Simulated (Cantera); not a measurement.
## Adiabatic ignition

An adiabatic, constant-volume homogeneous reactor starts with 5.76 % C2H4, 7.83 % O2, 86.4 % N2, equivalence ratio 2.2, at 1800 K and 1.90 bar.

Model: GRI-Mech 3.0 (53 species, 325 reactions), integrated in Cantera. GRI-Mech 3.0 was tuned for natural gas; its chemistry of ethylene as a main component is partial and can be far from experiment.

```csv
t (s),T (K),P (bar),x C2H4,x O2,x CH2,x H2,x NO2,x CH3
6.00e-6,1799,1.90,0.0540,0.0761,5.19e-6,0.00206,2.81e-12,0.000540
1.91e-5,2621,3.00,9.05e-6,0.000254,9.04e-5,0.0545,1.59e-9,0.000498
6.06e-5,2644,3.05,1.42e-6,3.22e-6,2.18e-5,0.0664,2.11e-9,0.000209
0.000192,2636,3.05,6.49e-9,3.36e-6,9.23e-7,0.0713,3.50e-9,8.77e-6
0.000612,2622,3.04,<1e-12,5.92e-6,5.80e-11,0.0713,3.77e-9,3.72e-10
0.00194,2622,3.04,<1e-12,6.69e-6,5.94e-12,0.0710,1.93e-9,3.78e-11
0.00617,2623,3.04,<1e-12,6.76e-6,5.43e-12,0.0709,1.28e-9,3.46e-11
0.0196,2623,3.04,<1e-12,6.76e-6,5.41e-12,0.0709,1.25e-9,3.45e-11
0.0623,2623,3.04,<1e-12,6.76e-6,5.41e-12,0.0709,1.25e-9,3.45e-11
0.198,2623,3.04,<1e-12,6.76e-6,5.41e-12,0.0709,1.25e-9,3.45e-11
0.629,2623,3.04,<1e-12,6.76e-6,5.41e-12,0.0709,1.25e-9,3.45e-11
2.00,2623,3.04,<1e-12,6.76e-6,5.41e-12,0.0709,1.25e-9,3.45e-11
```
x: mole fraction; the columns are a selection and need not sum to one.

* **time of steepest temperature rise**: 11.5 µs
* **temperature at 2.00 s**: 2623 K
* **equilibrium temperature**: 2623 K
* **x(C2H4) at 2.00 s**: <1e-12 (gas-phase equilibrium <1e-12)
* **x(O2) at 2.00 s**: 6.76e-6 (gas-phase equilibrium 6.76e-6)
* **x(CH2) at 2.00 s**: 5.41e-12 (gas-phase equilibrium 5.79e-12)
